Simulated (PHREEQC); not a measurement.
Consider water at 25 °C with 0.0042 mol/kgw HF, 0.045 mol/kgw (CH3)4NF and 0.018 mol/kgw H3PO4. Closed to the air; pH follows from the charge balance.

Computed with PHREEQC (ion-association model, phreeqc.dat).

```json
[
 {"quantity": "pH", "before": "3.25", "after": "3.55"},
 {"quantity": "ionic strength (mol/kgw)", "before": "0.0457", "after": "0.0453"},
 {"quantity": "F- (mol/kgw)", "before": "0.0269", "after": "0.0260"},
 {"quantity": "HF (mol/kgw)", "before": "0.0185", "after": "0.0188"},
 {"quantity": "H2PO4- (mol/kgw)", "before": "0.0168", "after": "0.0171"},
 {"quantity": "HF2- (mol/kgw)", "before": "0.00191", "after": "0.00216"}
]
```

Task: Which change was made?
A) HF left out
B) temperature from 25 to 65 °C
C) (CH3)4NF left out
D) diluted 10-fold with water
E) (CH3)4NF replaced by NH4BF4 at the same molality

Result: B, temperature from 25 to 65 °C

This is a speciation only: nothing precipitates in the calculation. (CH3)4N+ isn't in the database: it is added as a free cation with an ion size of 4 Å. Away from 25 °C the constants follow the database's enthalpies or fits; those with neither stay at their 25 °C values.
